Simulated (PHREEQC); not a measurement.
Predominance of As at 10 °C: total As 1e-05 mol/kgw, Cl 0.00029, in an inert sodium salt; pH is set by adding NaOH or an inert acid, and the ionic strength runs from 0.0019 to 0.12 mol/kgw over the map. No CO2 enters from the air. The second axis is pe, inside the stability field of water, with full redox equilibrium. The run lets Arsenolite, As_native precipitate or redissolve, and no other solid.  Each point names the form that holds most of the As.

Model: ion-association model, wateq4f.dat, run in PHREEQC.

### Question
Which form predominates at each of these points? (1) pH 5, pe 8 (Eh 0.45 V); (2) pH 1, pe 19 (Eh 1.07 V); (3) pH 10, pe 0 (Eh 0.00 V); (4) pH 9, pe 0 (Eh 0.00 V); (5) pH 13, pe 7 (Eh 0.39 V); (6) pH 5, pe 0 (Eh 0.00 V).

### Answer
(1) H2AsO4-; (2) H3AsO4 (aq); (3) HAsO4-2; (4) HAsO4-2; (5) AsO4-3; (6) H3AsO3 (aq).

Phases and species missing from the database can't appear, and slow reactions may keep a real system off this map. Away from 25 °C the constants follow the database's enthalpies or fits; those with neither stay at their 25 °C values. Bromine and chlorine redox is not in the database.
